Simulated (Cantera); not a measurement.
Source: NASA polynomial tables (part measured, part estimated), evaluated in Cantera. Values are per mole of reaction as written; species without (g) are pure solids or liquids, kept so even where they would boil at 1 bar.

H₂O(g) + HgO ⇌ Hg(g) + H₂O₂(g), with ΔH° = 257.7 kJ and ΔS° = 150.3 J/K at 300 K.

Question: How far is the shortcut ΔG° ≈ ΔH°(300 K) − T·ΔS°(300 K) from the full temperature-dependent value at 525, 550, 575, 600, 625, 650, 675, 700, 725, 750 K?

Answer: 
| T (K) | shortcut (kJ) | full (kJ) | difference (kJ) | difference in log10 K |
|---|---|---|---|---|
| 525 | 178.7 | 179.8 | -1.0 | 0.10 |
| 550 | 175.0 | 176.3 | -1.3 | 0.12 |
| 575 | 171.2 | 172.7 | -1.5 | 0.14 |
| 600 | 167.5 | 169.2 | -1.8 | 0.15 |
| 625 | 163.7 | 165.8 | -2.0 | 0.17 |
| 650 | 160.0 | 162.3 | -2.3 | 0.19 |
| 675 | 156.2 | 158.8 | -2.6 | 0.20 |
| 700 | 152.4 | 155.4 | -3.0 | 0.22 |
| 725 | 148.7 | 152.0 | -3.3 | 0.24 |
| 750 | 144.9 | 148.6 | -3.7 | 0.25 |
The shortcut ignores the heat-capacity change of the reaction.
